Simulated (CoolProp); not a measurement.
The fluid at 298.15 K and 0.743 MPa expands adiabatically to 0.0589 MPa with isentropic efficiency 0.8. The same conditions are run with several fluids, on thermodynamics alone (safety and materials aside).

Values from CoolProp's reference Helmholtz-energy equation of state of each fluid (R1123: Akasaka 2020; ethane: Bücker 2006; R404A: Lemmon 2003; nitrogen: Span 2000). Blends and air are pseudo-pure fits.

Question: Rank R1123, ethane, R404A, nitrogen by work (kJ/kg), highest first.

Answer: ethane (129), nitrogen (127), R1123 (49.1), R404A (41.3)

```
fluid     final temperature (K)  final density (kg/m³)
--------  ---------------------  ---------------------
R1123                     224.9                   2.63
ethane                    208.3                   1.04
R404A                     233.7                   3.03
nitrogen                  174.6                   1.14
```
